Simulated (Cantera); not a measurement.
Input: 1 mol acetone, 0.21 mol NH3, 0.21 mol N2, equilibrated at 1073.15 K and 360000 Pa.

Equilibrium computed with Cantera from the NASA thermochemical tables; the gas is ideal and each condensed phase is pure. The feed counts by its element totals alone. Equilibrium is a limit: real reactors are often held back by kinetics, nucleation or transport.

| species | before | after |
|---|---|---|
| H2 | 0.628 | 0.628 |
| CO | 0.167 | 0.211 |
| N2 | 0.0767 | 0.0491 |
| CH4 | 0.0652 | 0.000124 |
| H2O | 0.0489 | 5.00e-6 |
| H | 5.87e-9 | 0.0477 |
| C2H2 (acetylene) | 4.53e-9 | 0.0287 |
| CO2 | 0.0140 | 2.33e-7 |
| HCN | 3.39e-6 | 0.0293 |
| HNC | 8.24e-9 | 0.00508 |
| C4H2 | <1e-9 | 0.000549 |
| C2H | <1e-9 | 0.000323 |
| CN | <1e-9 | 0.000208 |
| C2H2 (vinylidene) | <1e-9 | 7.10e-5 |
| C2N2 | <1e-9 | 2.99e-5 |
| C(graphite), mol | 1.99 | 1.55 |
Gas species are given as mole fractions.

**Question.** What was changed between the two runs?
A) NH3 from 0.21 to 2.7 mol
B) N2 from 0.21 to 5.4 mol
C) temperature from 1073.15 K to 2898.15 K
D) temperature from 1073.15 K to 2300 K

**Answer.** C, temperature from 1073.15 K to 2898.15 K
